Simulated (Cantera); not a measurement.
A Cantera script and what it prints.

```python
import numpy as np
import cantera as ct

gas_names = [...]  # 109 gases of nasa_gas.yaml made of C, Cl, H, Si
cond_names = """
    C(gr) C6H6(L) C7H8(L) C8H18(L),n-octa Si(cr) Si(L) SiC(b)
""".split()


# ... load() reads the species with a 1 bar reference pressure and builds the phases ...
atoms = {
    'CH3Cl': {'C': 1, 'H': 3, 'CL': 1},
    'Si': {'Si': 1},
    'H2': {'H': 2},
}
top_T = {'C(gr)': 4500, 'SiC(b)': 3050}  # K; cautious upper limits of use, not melting points


# ... equilibrate(T, P, feed) seeds the gas with the atoms and calls Mixture.equilibrate('TP', solver="vcs", rtol=1e-11, max_steps=5000) ...
results = []
feed = {'CH3Cl': 1, 'Si': 0.35, 'H2': 0.28}  # mol
for P in [1, 6.8, 46, 320, 2200, 15000, 100000]:
    for T in [1600, 1750, 1900, 2050, 2200, 2350, 2500, 2650, 2800, 2950, 3100]:
        mix = equilibrate(T, P, feed)
        results.append((T, P, feed, dict(zip(mix.species_names, mix.species_moles))))

for T, P, feed, n in results:
    print(f"{T:7g} {P:10.4g}  " + (" + ".join(c for c in cond_names if n.get(c, 0) > 1e-12) or "gas only"))
```

Output:

```
   1600          1  C(gr) + SiC(b)
   1750          1  C(gr) + SiC(b)
   1900          1  C(gr) + SiC(b)
   2050          1  C(gr)
   2200          1  C(gr)
   2350          1  C(gr)
   2500          1  gas only
   2650          1  gas only
   2800          1  gas only
   2950          1  gas only
   3100          1  gas only
   1600        6.8  C(gr) + SiC(b)
   1750        6.8  C(gr) + SiC(b)
   1900        6.8  C(gr) + SiC(b)
   2050        6.8  C(gr) + SiC(b)
   2200        6.8  C(gr)
   2350        6.8  C(gr)
   2500        6.8  C(gr)
   2650        6.8  gas only
   2800        6.8  gas only
   2950        6.8  gas only
   3100        6.8  gas only
   1600         46  C(gr) + SiC(b)
   1750         46  C(gr) + SiC(b)
   1900         46  C(gr) + SiC(b)
   2050         46  C(gr) + SiC(b)
   2200         46  C(gr)
   2350         46  C(gr)
   2500         46  C(gr)
   2650         46  C(gr)
   2800         46  gas only
   2950         46  gas only
   3100         46  gas only
   1600        320  C(gr) + SiC(b)
   1750        320  C(gr) + SiC(b)
   1900        320  C(gr) + SiC(b)
   2050        320  C(gr) + SiC(b)
   2200        320  C(gr) + SiC(b)
   2350        320  C(gr)
   2500        320  C(gr)
   2650        320  C(gr)
   2800        320  C(gr)
   2950        320  gas only
   3100        320  gas only
   1600       2200  C(gr) + SiC(b)
   1750       2200  C(gr) + SiC(b)
   1900       2200  C(gr) + SiC(b)
   2050       2200  C(gr) + SiC(b)
   2200       2200  C(gr) + SiC(b)
   2350       2200  C(gr) + SiC(b)
   2500       2200  C(gr)
   2650       2200  C(gr)
   2800       2200  C(gr)
   2950       2200  C(gr)
   3100       2200  gas only
   1600    1.5e+04  C(gr) + SiC(b)
   1750    1.5e+04  C(gr) + SiC(b)
   1900    1.5e+04  C(gr) + SiC(b)
   2050    1.5e+04  C(gr) + SiC(b)
   2200    1.5e+04  C(gr) + SiC(b)
   2350    1.5e+04  C(gr) + SiC(b)
   2500    1.5e+04  C(gr) + SiC(b)
   2650    1.5e+04  C(gr) + SiC(b)
   2800    1.5e+04  C(gr)
   2950    1.5e+04  C(gr)
   3100    1.5e+04  C(gr)
   1600      1e+05  C(gr) + SiC(b)
   1750      1e+05  C(gr) + SiC(b)
   1900      1e+05  C(gr) + SiC(b)
   2050      1e+05  C(gr) + SiC(b)
   2200      1e+05  C(gr) + SiC(b)
   2350      1e+05  C(gr) + SiC(b)
   2500      1e+05  C(gr) + SiC(b)
   2650      1e+05  C(gr) + SiC(b)
   2800      1e+05  C(gr) + SiC(b)
   2950      1e+05  C(gr)
   3100      1e+05  C(gr)
```

Equilibrium computed with Cantera from the NASA thermochemical tables; the gas is ideal and each condensed phase is pure. The tables' values for SiCl3 are old estimates.
